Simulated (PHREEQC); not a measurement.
PHREEQC input (ion-association model, phreeqc.dat):

```
SOLUTION 1
  temp 35
  units mg/L
  pH 2.44
  pe 8.6
  Na 2220
  K 43.3
  Ca 206
  Mg 500
  Cl 747
  S(6) 6800 as SO4
  Fe(3) 34.3
  Zn 1.09
  Al 13.7
END
```

Output (species under 1e-08 mol/kgw left out):

```
Initial solution 1.

-----------------------------Solution composition------------------------------

	Elements           Molality       Moles

	Al                5.132e-04   5.132e-04
	Ca                5.195e-03   5.195e-03
	Cl                2.130e-02   2.130e-02
	Fe(3)             6.207e-04   6.207e-04
	K                 1.119e-03   1.119e-03
	Mg                2.079e-02   2.079e-02
	Na                9.760e-02   9.760e-02
	S(6)              7.154e-02   7.154e-02
	Zn                1.685e-05   1.685e-05

----------------------------Description of solution----------------------------

                                       pH  =   2.440
                                       pe  =   8.600
    Specific Conductance (µS/cm,  35°C)  = 14589
                        Density (g/cm³)  =   1.00331
                               Volume (L)  =   1.00735
                        Activity of water  =   0.997
                 Ionic strength (mol/kgw)  =   1.757e-01
                       Mass of water (kg)  =   1.000e+00
                 Total alkalinity (eq/kg)  =  -1.340e-02
                       Temperature (°C)  =  35.00
                  Electrical balance (eq)  =   1.892e-03
 Percent error, 100*(Cat-|An|)/(Cat+|An|)  =   0.78
                               Iterations  =  13
                                  Total H  = 1.110246e+02
                                  Total O  = 5.579241e+01

----------------------------Distribution of species----------------------------

                                               Log       Log       Log    mole V
   Species          Molality    Activity  Molality  Activity     Gamma  cm³/mol

   H+              4.539e-03   3.631e-03    -2.343    -2.440    -0.097      0.00
   H2O             5.551e+01   9.966e-01     1.744    -0.001     0.000     18.12
Al            5.132e-04
   AlSO4+          3.327e-04   2.443e-04    -3.478    -3.612    -0.134     (0)
   Al(SO4)2-       1.403e-04   1.030e-04    -3.853    -3.987    -0.134     (0)
   Al+3            3.983e-05   5.344e-06    -4.400    -5.272    -0.872    -41.45
   AlHSO4+2        2.777e-07   8.702e-08    -6.556    -7.060    -0.504     (0)
   AlOH+2          8.678e-08   2.755e-08    -7.062    -7.560    -0.498    -27.28
Ca            5.195e-03
   Ca+2            2.894e-03   9.460e-04    -2.539    -3.024    -0.486    -17.13
   CaSO4           2.215e-03   2.307e-03    -2.655    -2.637     0.018      7.83
   CaHSO4+         8.583e-05   6.422e-05    -4.066    -4.192    -0.126     (0)
Cl            2.130e-02
   Cl-             2.129e-02   1.536e-02    -1.672    -1.814    -0.142     18.65
   FeCl+2          3.926e-06   1.201e-06    -5.406    -5.921    -0.515     (0)
   ZnCl+           1.981e-07   1.434e-07    -6.703    -6.843    -0.140     -5.78
   FeCl2+          8.149e-08   6.060e-08    -7.089    -7.218    -0.129     (0)
Fe(3)         6.207e-04
   FeSO4+          4.437e-04   3.300e-04    -3.353    -3.482    -0.129     (0)
   Fe(SO4)2-       1.278e-04   9.560e-05    -3.894    -4.020    -0.126     (0)
   FeOH+2          1.951e-05   5.967e-06    -4.710    -5.224    -0.515     (0)
   Fe+3            1.420e-05   1.905e-06    -4.848    -5.720    -0.872     (0)
   FeHSO4+2        1.037e-05   3.248e-06    -4.984    -5.488    -0.504     (0)
   FeCl+2          3.926e-06   1.201e-06    -5.406    -5.921    -0.515     (0)
   Fe(OH)2+        1.043e-06   7.828e-07    -5.982    -6.106    -0.125     (0)
   FeCl2+          8.149e-08   6.060e-08    -7.089    -7.218    -0.129     (0)
   Fe2(OH)2+4      6.664e-08   6.425e-10    -7.176    -9.192    -2.016     (0)
K             1.119e-03
   K+              1.016e-03   7.294e-04    -2.993    -3.137    -0.144      9.61
   KSO4-           1.031e-04   7.737e-05    -3.987    -4.111    -0.125     34.68
Mg            2.079e-02
   MgSO4           1.167e-02   1.215e-02    -1.933    -1.915     0.018      6.17
   Mg+2            9.119e-03   3.168e-03    -2.040    -2.499    -0.459    -21.26
Na            9.760e-02
   Na+             9.139e-02   6.858e-02    -1.039    -1.164    -0.125     -0.53
   NaSO4-          6.208e-03   4.660e-03    -2.207    -2.332    -0.125     16.99
S(6)          7.154e-02
   SO4-2           4.238e-02   1.275e-02    -1.373    -1.894    -0.522     17.09
   MgSO4           1.167e-02   1.215e-02    -1.933    -1.915     0.018      6.17
   HSO4-           7.547e-03   5.647e-03    -2.122    -2.248    -0.126     41.20
   NaSO4-          6.208e-03   4.660e-03    -2.207    -2.332    -0.125     16.99
   CaSO4           2.215e-03   2.307e-03    -2.655    -2.637     0.018      7.83
   FeSO4+          4.437e-04   3.300e-04    -3.353    -3.482    -0.129     (0)
   AlSO4+          3.327e-04   2.443e-04    -3.478    -3.612    -0.134     (0)
   Al(SO4)2-       1.403e-04   1.030e-04    -3.853    -3.987    -0.134     (0)
   Fe(SO4)2-       1.278e-04   9.560e-05    -3.894    -4.020    -0.126     (0)
   KSO4-           1.031e-04   7.737e-05    -3.987    -4.111    -0.125     34.68
   CaHSO4+         8.583e-05   6.422e-05    -4.066    -4.192    -0.126     (0)
   FeHSO4+2        1.037e-05   3.248e-06    -4.984    -5.488    -0.504     (0)
   ZnSO4           7.005e-06   7.295e-06    -5.155    -5.137     0.018     20.32
   Zn(SO4)2-2      2.240e-06   7.018e-07    -5.650    -6.154    -0.504     -3.29
   AlHSO4+2        2.777e-07   8.702e-08    -6.556    -7.060    -0.504     (0)
Zn            1.685e-05
   Zn+2            7.407e-06   2.265e-06    -5.130    -5.645    -0.515    -25.07
   ZnSO4           7.005e-06   7.295e-06    -5.155    -5.137     0.018     20.32
   Zn(SO4)2-2      2.240e-06   7.018e-07    -5.650    -6.154    -0.504     -3.29
   ZnCl+           1.981e-07   1.434e-07    -6.703    -6.843    -0.140     -5.78

------------------------------Saturation indices-------------------------------

  Phase               SI** log IAP   log K(308 K,   1 atm)

  Al(OH)3(a)       -8.13      2.04   10.17  Al(OH)3
  Alunite          -5.52     -8.11   -2.60  KAl3(SO4)2(OH)6
  Fe(OH)3(a)       -3.30      1.60    4.89  Fe(OH)3
  Gibbsite         -5.52      2.04    7.57  Al(OH)3
  Goethite          2.94      1.60   -1.34  FeOOH
  Gypsum           -0.33     -4.92   -4.59  CaSO4:2H2O
  H2(g)           -22.15    -25.27   -3.12  H2
  H2O(g)           -1.26     -0.00    1.26  H2O
  Halite           -4.56     -2.98    1.58  NaCl
  Hematite          7.94      3.20   -4.74  Fe2O3
  Jarosite-K        0.50     -9.46   -9.95  KFe3(SO4)2(OH)6
  O2(g)           -35.76    -38.72   -2.96  O2
  Sylvite          -5.90     -4.95    0.95  KCl
  Zn(OH)2(e)      -12.27     -0.77   11.50  Zn(OH)2

**For a gas, SI = log10(fugacity). Fugacity = pressure * phi / 1 atm.
  For ideal gases, phi = 1.
```

Precipitation was switched off in this run. Saturation is exceeded, for instance for Jarosite-K, Hematite (slow to form); the values hold only as long as no solid forms. Species that the database lacks are ignored. Rows of some solids may be left out of the saturation table. Solids whose constants lack an enthalpy keep their 25 °C log K in the table.
